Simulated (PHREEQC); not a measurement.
**Brine: an equilibrium model**

Solution (25 °C): 1.8 mol NaCl, 0.68 mol MgSO4 and 6.1e-05 mol H4SiO4 per kg of water. Closed to the air; pH follows from the charge balance.

Computed with PHREEQC (Pitzer model, pitzer.dat).

Task: Give the saturation index SI = log(IAP/K) of Thenardite (Na2SO4), Epsomite (MgSO4:7H2O), Kieserite (MgSO4:H2O), Mirabilite (Na2SO4:10H2O), Hexahydrite (MgSO4:6H2O), Bischofite (MgCl2:6H2O), Halite (NaCl), before anything precipitates. Which could form?

Result: Thenardite -1.32; Epsomite -0.95; Kieserite -2.30; Mirabilite -0.76; Hexahydrite -1.19; Bischofite -5.35; Halite -1.39. All of them are undersaturated. (pH 6.26.)

In brines, pH and single-ion activities rest on the MacInnes convention.
